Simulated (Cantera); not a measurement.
Feed: 1 mol HMDSO, a varied amount of O₂, 29 mol N₂, held at 0.0110 bar.

Equilibrium computed with Cantera from the NASA thermochemical tables; the gas is ideal and each condensed phase is pure. Candidate condensed phases: C, C₆H₆, C₇H₈, C₈H₁₈, H₂O, Si, SiC, SiO₂, Si₂N₂O, Si₃N₄; 151 gas species. The feed counts by its element totals alone. N₂ is the only nitrogen source here; it is nearly inert below about 1500 K, so the nitride shown seldom forms there in practice. Mutual solubility and eutectic melting of coexisting phases are not modelled. The tables hold silica as quartz up to 1696 K and as liquid above; real silica turns to tridymite and cristobalite and melts near 1996 K. Rates play no part.

Stable condensed phases, one row left out:

```
T in K \ n(O₂) in mol
         0.33 0.46 0.65 0.92  1.3  1.8  2.6  3.6  5.1  7.2   10   14   20
   1923     A    A    A    A    A    B    B    C    D    D    D    D    D
   1823     A    A    A    A    A    B    B    D    D    D    D    D    D
   1723     A    A    A    A    A    B    E    D    D    D    D    D    D
   1623     A    A    A    A    A    E    E    F    D    D    D    D    D
   1523     A    A    A    A    G    H    H    F    D    D    D    D    D
   1423     H    H    H    H    H    H    H    F    D    D    D    D    D
   1323     H    H    H    H    H    H    H    F    D    D    D    D    D
   1223     H    H    H    H    H    H    H    F    D    D    D    D    D
   1123     H    H    H    H    H    I    I    J    D    D    D    D    D
    923     I    I    I    I    I    J    J    J    D    D    D    D    D
    823     I    I    I    I    I    J    J    J    D    D    D    D    D
    723     I    I    I    I    I    J    J    J    J    D    D    D    D
```

A: C + SiC; B: SiC; C: gas only; D: SiO₂; E: SiC + Si₂N₂O; F: SiO₂ + Si₂N₂O; G: C + SiC + Si₂N₂O; H: C + Si₂N₂O; I: C + SiO₂ + Si₂N₂O; J: C + SiO₂.

**Question.** Give the row for 1023 K.

**Answer.** 0.33: C + SiO₂ + Si₂N₂O; 0.46: C + SiO₂ + Si₂N₂O; 0.65: C + SiO₂ + Si₂N₂O; 0.92: C + SiO₂ + Si₂N₂O; 1.3: C + SiO₂ + Si₂N₂O; 1.8: C + SiO₂; 2.6: C + SiO₂; 3.6: C + SiO₂; 5.1: SiO₂; 7.2: SiO₂; 10: SiO₂; 14: SiO₂; 20: SiO₂.
